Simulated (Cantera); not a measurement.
# Reactions in the system H-O-V

Standard-state values (1 bar) from the NASA 1993 polynomials, evaluated with Cantera. Values are per mole of reaction as written; species without (g) are pure solids or liquids, kept so even where they would boil at 1 bar. VO: taken at fixed stoichiometry.

O(g) + V = VO

```tsv
T (K)	ΔH° (kJ)	ΔS° (J/K)	ΔG° (kJ)	log10 K	condensed phases
300	-681.0	-150.9	-635.7	110.68	V(s), VO(s)
2323	-633.1	-121.4	-351.2	7.90	V(l), VO(l)
2373	-633.3	-121.4	-345.2	7.60	V(l), VO(l)
2423	-633.6	-121.5	-339.1	7.31	V(l), VO(l)
2473	-633.8	-121.6	-333.0	7.03	V(l), VO(l)
2523	-634.0	-121.7	-326.9	6.77	V(l), VO(l)
```

H2O2(g) + VO = VO2(g) + H2O(g)

```
T (K)  ΔH° (kJ)  ΔS° (J/K)  ΔG° (kJ)  log10 K  condensed phases
-----  --------  ---------  --------  -------  ----------------
300        93.6      180.4      39.5    -6.87             VO(s)
2323      -17.2      105.7    -262.8     5.91             VO(l)
2373      -18.5      105.2    -268.1     5.90             VO(l)
2423      -19.9      104.6    -273.3     5.89             VO(l)
2473      -21.3      104.0    -278.5     5.88             VO(l)
2523      -22.6      103.5    -283.7     5.87             VO(l)
```
